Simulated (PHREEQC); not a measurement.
PHREEQC input (ion-association model, phreeqc.dat):

```
SOLUTION 1
  temp 56
  units mol/kgw
  pH 7 charge
  F 0.039
  C(4) 0.00011
  Na 0.06422
  Cl 0.064
END
```

Output (species under 1e-08 mol/kgw left out):

```
Initial solution 1.

-----------------------------Solution composition------------------------------

	Elements           Molality       Moles

	C(4)              1.100e-04   1.100e-04
	Cl                6.400e-02   6.400e-02
	F                 3.900e-02   3.900e-02
	Na                6.422e-02   6.422e-02

----------------------------Description of solution----------------------------

                                       pH  =   2.412      Charge balance
                                       pe  =   4.000
    Specific Conductance (µS/cm,  56°C)  = 15109
                        Density (g/cm³)  =   0.98807
                               Volume (L)  =   1.01666
                        Activity of water  =   0.997
                 Ionic strength (mol/kgw)  =   6.878e-02
                       Mass of water (kg)  =   1.000e+00
                 Total alkalinity (eq/kg)  =  -3.878e-02
                       Total CO2 (mol/kg)  =   1.100e-04
                       Temperature (°C)  =  56.00
                  Electrical balance (eq)  =  -2.285e-15
 Percent error, 100*(Cat-|An|)/(Cat+|An|)  =  -0.00
                               Iterations  =   8
                                  Total H  = 1.110512e+02
                                  Total O  = 5.550644e+01

----------------------------Distribution of species----------------------------

                                               Log       Log       Log    mole V
   Species          Molality    Activity  Molality  Activity     Gamma  cm³/mol

   H+              4.653e-03   3.876e-03    -2.332    -2.412    -0.079      0.00
   H2O             5.551e+01   9.971e-01     1.744    -0.001     0.000     18.29
C(4)          1.100e-04
   CO2             1.100e-04   1.117e-04    -3.959    -3.952     0.007     35.97
   HCO3-           1.854e-08   1.485e-08    -7.732    -7.828    -0.096     26.18
Cl            6.400e-02
   Cl-             6.400e-02   5.008e-02    -1.194    -1.300    -0.107     18.42
F             3.900e-02
   HF              3.352e-02   3.405e-02    -1.475    -1.468     0.007     13.47
   F-              4.168e-03   3.245e-03    -2.380    -2.489    -0.109     -1.38
   HF2-            6.114e-04   4.842e-04    -3.214    -3.315    -0.101     22.91
   NaF             9.386e-05   9.536e-05    -4.028    -4.021     0.007      8.08
Na            6.422e-02
   Na+             6.413e-02   5.106e-02    -1.193    -1.292    -0.099     -0.07
   NaF             9.386e-05   9.536e-05    -4.028    -4.021     0.007      8.08

------------------------------Saturation indices-------------------------------

  Phase               SI** log IAP   log K(329 K,   1 atm)

  CO2(g)           -2.20     -3.95   -1.76  CO2
  H2(g)           -12.96    -16.09   -3.14  H2
  H2O(g)           -0.79     -0.00    0.79  H2O
  Halite           -4.18     -2.59    1.59  NaCl
  O2(g)           -48.08    -51.13   -3.05  O2

**For a gas, SI = log10(fugacity). Fugacity = pressure * phi / 1 atm.
  For ideal gases, phi = 1.
```

Precipitation was switched off in this run. Constants without temperature data keep their 25 °C values here. Rows of some solids may be left out of the saturation table. The pe isn't typed and stays at its default of 4, so the indices of metals, sulfur and redox gases mean little. Solids whose constants lack an enthalpy keep their 25 °C log K in the table.
